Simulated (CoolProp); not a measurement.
A single-stage vapour-compression cycle with the fluid: evaporating at 270.15 K (dew point), condensing at 324.15 K (bubble point), superheat 8 K, subcooling 2 K, compressor efficiency 0.65, no pressure losses. The same conditions are run with several fluids, on thermodynamics alone (safety and materials aside).

Computed with CoolProp (reference Helmholtz-energy equation of state of each fluid (neopentane: Lemmon 2006; R236EA: Rui 2013; R143a: Lemmon and Jacobsen 2000; propylene: Lemmon 2013; isopentane: Lemmon 2006; trans-2-butene: Lemmon 2005)).

```json
[
 {"fluid": "neopentane", "cooling COP": "2.51", "pressure ratio": "5.80", "discharge temperature (K)": "334.1", "refrigerating effect (kJ/kg)": "218", "volumetric capacity (kJ/m³)": "441"},
 {"fluid": "R236EA", "cooling COP": "2.47", "pressure ratio": "6.83", "discharge temperature (K)": "336.8", "refrigerating effect (kJ/kg)": "111", "volumetric capacity (kJ/m³)": "516"},
 {"fluid": "R143a", "cooling COP": "2.14", "pressure ratio": "4.19", "discharge temperature (K)": "352.7", "refrigerating effect (kJ/kg)": "113", "volumetric capacity (kJ/m³)": "2670"},
 {"fluid": "propylene", "cooling COP": "2.37", "pressure ratio": "3.93", "discharge temperature (K)": "360.9", "refrigerating effect (kJ/kg)": "257", "volumetric capacity (kJ/m³)": "2780"},
 {"fluid": "isopentane", "cooling COP": "2.63", "pressure ratio": "6.99", "discharge temperature (K)": "340.1", "refrigerating effect (kJ/kg)": "260", "volumetric capacity (kJ/m³)": "250"},
 {"fluid": "trans-2-butene", "cooling COP": "2.66", "pressure ratio": "5.68", "discharge temperature (K)": "353.9", "refrigerating effect (kJ/kg)": "300", "volumetric capacity (kJ/m³)": "657"}
]
```
